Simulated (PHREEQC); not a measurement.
Predominance of As at 25 °C: total As 4e-06 mol/kgw, in an inert sodium salt; pH is set by adding NaOH or an inert acid, and the ionic strength runs from 0.10 to 0.24 mol/kgw over the map. No CO2 enters from the air. The second axis is pe, inside the stability field of water, with full redox equilibrium. Only these solids could form: Arsenolite, As_native.  Each point names the form that holds most of the As.

Model: ion-association model, wateq4f.dat, run in PHREEQC.

Task: Which form predominates at each of these points? (1) pH 4, pe 9.5 (Eh 0.56 V); (2) pH 2, pe 3.5 (Eh 0.21 V); (3) pH 4, pe 12.5 (Eh 0.74 V).

Result: (1) H2AsO4-; (2) H3AsO3 (aq); (3) H2AsO4-.

Phases and species missing from the database can't appear, and slow reactions may keep a real system off this map.
